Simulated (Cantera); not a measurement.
Cantera run:

```python
import numpy as np
import cantera as ct

gas_names = """
    C CF CF2 CF3 CF4 CH CHF3 CH2 CH2F2 CH3 CH3F CH4 C2 C2F2 C2F4 C2H C2HF C2H2,acetylene C2H2,vinylidene
    C2H3,vinyl C2H4 C2H5 C2H6 C3 C3H3,propargyl C3H4,allene C3H4,propyne C3H4,cyclo- C3H5,allyl
    C3H6,propylene C3H6,cyclo- C3H7,n-propyl C3H7,i-propyl C3H8 C4 C4H2 C4H4,1,3-cyclo- C4H6,butadiene
    C4H6,2-butyne C4H6,cyclo- C4H8,1-butene C4H8,cis2-buten C4H8,tr2-butene C4H8,isobutene C4H8,cyclo-
    C4H9,n-butyl C4H9,i-butyl C4H9,s-butyl C4H9,t-butyl C4H10,isobutane C4H10,n-butane C5 C5H6,1,3cyclo-
    C5H8,cyclo- C5H10,1-pentene C5H10,cyclo- C5H11,pentyl C5H11,t-pentyl C5H12,n-pentane C5H12,i-pentane
    CH3C(CH3)2CH3 C6H2 C6H5,phenyl C6H6 C6H10,cyclo- C6H12,1-hexene C6H12,cyclo- C6H13,n-hexyl
    C7H7,benzyl C7H8 C7H14,1-heptene C7H15,n-heptyl C7H16,n-heptane C8H8,styrene C8H10,ethylbenz
    C8H16,1-octene C8H17,n-octyl C8H18,isooctane C8H18,n-octane C9H19,n-nonyl C10H8,naphthale
    C10H21,n-decyl C12H9,o-bipheny C12H10,bipheny F F2 H HF H2 H2F2 H3F3 H4F4 H5F5 H6F6 H7F7
""".split()
cond_names = """
    C(gr) C6H6(L) C7H8(L) C8H18(L),n-octa
""".split()


def load(file, names, dense=False):
    # The tables refer to 1 bar. Condensed volumes are neglected.
    table = {s.name: s for s in ct.Species.list_from_file(file)}
    out = []
    for n in names:
        d = dict(table[n].input_data)
        d["thermo"] = dict(d["thermo"], **{"reference-pressure": 1e5})
        if dense:
            d["equation-of-state"] = {"model": "constant-volume", "density": "1e6 g/cm^3"}
        out.append(ct.Species.from_dict(d))
    return out


gas = ct.Solution(thermo="ideal-gas", species=load("nasa_gas.yaml", gas_names))
cond = {s.name: ct.Solution(thermo="fixed-stoichiometry", species=[s], name=s.name)
        for s in load("nasa_condensed.yaml", cond_names, dense=True)}
atoms = {
    'CHF3': {'C': 1, 'H': 1, 'F': 3},
    'H2': {'H': 2},
}
top_T = {'C(gr)': 4500}  # K; cautious upper limits of use, not melting points


def equilibrate(T, P, feed):
    n = {}
    for name, mol in feed.items():
        for a, k in atoms[name].items():
            n[a] = n.get(a, 0.0) + k * mol
    gas.TPX = T, P, n
    mass = sum(n.values()) * gas.mean_molecular_weight
    gas.equilibrate("TP")
    valid = [c for c in cond.values() if c.min_temp <= T <= top_T.get(c.name, c.max_temp)]
    mix = ct.Mixture([(gas, mass / gas.mean_molecular_weight)] + [(c, 0.0) for c in valid])
    mix.T, mix.P = T, P
    mix.equilibrate("TP", solver="vcs", rtol=1e-11, max_steps=5000)
    return mix


results = []
feed = {'CHF3': 1, 'H2': 0.16}  # mol
P = 1000  # Pa
for T in [1775, 1850, 1925, 2000, 2075, 2150, 2225, 2300]:
    mix = equilibrate(T, P, feed)
    results.append((T, P, feed, dict(zip(mix.species_names, mix.species_moles))))

top = {s: max(r[3][s] / sum(r[3][g] for g in gas_names) for r in results) for s in gas_names}
cols = sorted((s for s in top if top[s] > 0.0001), key=lambda s: -top[s])[:9]
seen = [c for c in cond_names if any(r[3].get(c, 0) > 1e-12 for r in results)]
print("log10 of partial pressures in bar; condensed amounts in mol")
print(f"{'T/K':>10s}" + "".join(f"{s[:9]:>10s}" for s in cols + seen))
for T, P, feed, n in results:
    ng = sum(n[g] for g in gas_names)
    print(f"{T:10.4g}" + "".join(f"{np.log10(max(n[s] / ng * P / 1e5, 1e-99)):10.3f}" for s in cols)
          + "".join(f"{n.get(c, 0):10.4g}" for c in seen))
```

It prints:

```
log10 of partial pressures in bar; condensed amounts in mol
       T/K        HF       CF4         F       CF2       CF3        CF     C(gr)
      1775    -2.122    -2.627    -4.653    -4.181    -5.253    -7.533     0.575
      1850    -2.125    -2.639    -4.278    -3.857    -4.993    -6.961    0.5696
      1925    -2.130    -2.662    -3.935    -3.564    -4.762    -6.436    0.5601
      2000    -2.139    -2.703    -3.623    -3.304    -4.565    -5.956    0.5443
      2075    -2.155    -2.777    -3.342    -3.082    -4.408    -5.521    0.5211
      2150    -2.178    -2.903    -3.095    -2.904    -4.306    -5.130    0.4923
      2225    -2.208    -3.108    -2.887    -2.782    -4.276    -4.789    0.4679
      2300    -2.239    -3.418    -2.721    -2.728    -4.337    -4.499    0.4664
```

Equilibrium computed with Cantera from the NASA thermochemical tables; the gas is ideal and each condensed phase is pure. Gases not in the tables: C2F6 and larger saturated fluorocarbons.
